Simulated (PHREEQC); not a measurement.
Model water analysis in mg/kgw, 25 °C, pH 6.49, pe -1.2:

```csv
constituent,mg/kgw
Na,8.55
K,0.0173
Ca,18.9
Mg,0.0637
Cl,5.28
S(6) as SO4,32.9
Alkalinity as HCO3,28.5
Si as SiO2,0.245
Br,0.0497
Mn(2),0.0138
Li,0.00582
Ba,0.825
Sr,0.147
```

Valence states are taken as typed.

Computed with PHREEQC (ion-association model, phreeqc.dat).

No solid was allowed to form.

Problem. Predict the specific conductance, charge-balance error.

Solution. specific conductance 148 µS/cm; charge-balance error 1.4 %.

Problem. In which forms is Ca present?

Solution. Ca+2 96 %, CaSO4 3.7 % of the Ca.

Examples of supersaturated solids here: Barite. Others may be too. Species that the database lacks are ignored.
